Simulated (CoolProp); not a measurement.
Vapour-liquid equilibrium of R125 (1) + CF3OCH3 (HFE-143m) (2) at 6.86 bar; x and y are mole fractions of (1).

Model: multi-fluid Helmholtz-energy mixture model, Lemmon 2005 and Akasaka 2012; pair parameters Bell 2016, in CoolProp.

```
x     bubble temperature, mixture model (°C)  bubble temperature, Raoult's law (°C)  y, mixture model  y, Raoult's law
----  --------------------------------------  -------------------------------------  ----------------  ---------------
0.05                                    29.3                                   28.9                 …            0.111
0.2                                     23.6                                   22.6             0.331            0.377
0.35                                    18.4                                   17.2                 …            0.570
0.5                                     13.6                                   12.6                 …            0.714
0.65                                       …                                    8.5             0.801            0.825
0.8                                        …                                    4.9                 …            0.911
0.95                                     1.8                                    1.7             0.977            0.980
```

Q: What belongs in the gaps?

A: 
- 0.05, y, mixture model: 0.091
- 0.35, y, mixture model: 0.525
- 0.5, y, mixture model: 0.679
- 0.65, bubble temperature, mixture model (°C): 9.3
- 0.8, bubble temperature, mixture model (°C): 5.4
- 0.8, y, mixture model: 0.898

The largest gap from Raoult's law is +1.2 K in bubble temperature, at x = 0.35. No azeotrope shows between x = 0.05 and 0.95.

Pair parameters are fitted to limited data, so mixtures are less certain than the pure fluids.
